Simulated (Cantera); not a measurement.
Input: 1 mol CH3SiH3, 2.2 mol H2, 0.026 mol C3H8.

Points: T (K) = 1625, 1725, 1825, 1925, 2025, 2125, 2225, 2325, 2425, 2525; P (Pa) = 100, 240, 560, 1300, 3200, 7500, 18000, 42000, 100000.

Cantera's Mixture.equilibrate('TP', solver="vcs", rtol=1e-11, max_steps=5000) on the NASA tables stopped like this:

```
ERROR: FAILURE its = 5001!

*******************************************************************************
CanteraError thrown by MultiPhase::equilibrate:
VCS solver failed. Return code: -1
*******************************************************************************
```

### Question
What got this run through?

### Answer
This is not unique; one that fits is The failure is numerical, not chemical. The same input converged with solver="gibbs", rtol=1e-10, max_steps=50000, and the result passed a check of the equilibrium conditions:
```
   1625        100  C(gr) + SiC(b)
   1725        100  C(gr) + SiC(b)
   1825        100  C(gr) + SiC(b)
   1925        100  C(gr) + SiC(b)
   2025        100  C(gr) + SiC(b)
   2125        100  C(gr) + SiC(b)
   2225        100  C(gr) + SiC(b)
   2325        100  C(gr)
   2425        100  C(gr)
   2525        100  C(gr)
   1625        240  C(gr) + SiC(b)
   1725        240  C(gr) + SiC(b)
   1825        240  C(gr) + SiC(b)
   1925        240  C(gr) + SiC(b)
   2025        240  C(gr) + SiC(b)
   2125        240  C(gr) + SiC(b)
   2225        240  C(gr) + SiC(b)
   2325        240  C(gr) + SiC(b)
   2425        240  C(gr)
   2525        240  C(gr)
   1625        560  C(gr) + SiC(b)
   1725        560  C(gr) + SiC(b)
   1825        560  C(gr) + SiC(b)
   1925        560  C(gr) + SiC(b)
   2025        560  C(gr) + SiC(b)
   2125        560  C(gr) + SiC(b)
   2225        560  C(gr) + SiC(b)
   2325        560  C(gr) + SiC(b)
   2425        560  C(gr) + SiC(b)
   2525        560  C(gr)
   1625       1300  C(gr) + SiC(b)
   1725       1300  C(gr) + SiC(b)
   1825       1300  C(gr) + SiC(b)
   1925       1300  C(gr) + SiC(b)
   2025       1300  C(gr) + SiC(b)
   2125       1300  C(gr) + SiC(b)
   2225       1300  C(gr) + SiC(b)
   2325       1300  C(gr) + SiC(b)
   2425       1300  C(gr) + SiC(b)
   2525       1300  C(gr)
   1625       3200  C(gr) + SiC(b)
   1725       3200  C(gr) + SiC(b)
   1825       3200  C(gr) + SiC(b)
   1925       3200  C(gr) + SiC(b)
   2025       3200  C(gr) + SiC(b)
   2125       3200  C(gr) + SiC(b)
   2225       3200  C(gr) + SiC(b)
   2325       3200  C(gr) + SiC(b)
   2425       3200  C(gr) + SiC(b)
   2525       3200  C(gr) + SiC(b)
   1625       7500  C(gr) + SiC(b)
   1725       7500  C(gr) + SiC(b)
   1825       7500  C(gr) + SiC(b)
   1925       7500  C(gr) + SiC(b)
   2025       7500  C(gr) + SiC(b)
   2125       7500  C(gr) + SiC(b)
   2225       7500  C(gr) + SiC(b)
   2325       7500  C(gr) + SiC(b)
   2425       7500  C(gr) + SiC(b)
   2525       7500  C(gr) + SiC(b)
   1625    1.8e+04  C(gr) + SiC(b)
   1725    1.8e+04  C(gr) + SiC(b)
   1825    1.8e+04  C(gr) + SiC(b)
   1925    1.8e+04  C(gr) + SiC(b)
   2025    1.8e+04  C(gr) + SiC(b)
   2125    1.8e+04  C(gr) + SiC(b)
   2225    1.8e+04  C(gr) + SiC(b)
   2325    1.8e+04  C(gr) + SiC(b)
   2425    1.8e+04  C(gr) + SiC(b)
   2525    1.8e+04  SiC(b)
   1625    4.2e+04  C(gr) + SiC(b)
   1725    4.2e+04  C(gr) + SiC(b)
   1825    4.2e+04  C(gr) + SiC(b)
   1925    4.2e+04  C(gr) + SiC(b)
   2025    4.2e+04  C(gr) + SiC(b)
   2125    4.2e+04  C(gr) + SiC(b)
   2225    4.2e+04  C(gr) + SiC(b)
   2325    4.2e+04  C(gr) + SiC(b)
   2425    4.2e+04  C(gr) + SiC(b)
   2525    4.2e+04  SiC(b)
   1625      1e+05  C(gr) + SiC(b)
   1725      1e+05  C(gr) + SiC(b)
   1825      1e+05  C(gr) + SiC(b)
   1925      1e+05  C(gr) + SiC(b)
   2025      1e+05  C(gr) + SiC(b)
   2125      1e+05  C(gr) + SiC(b)
   2225      1e+05  C(gr) + SiC(b)
   2325      1e+05  C(gr) + SiC(b)
   2425      1e+05  SiC(b)
   2525      1e+05  SiC(b)
```

The gas is ideal and each condensed phase is pure. The feed counts by its element totals alone.
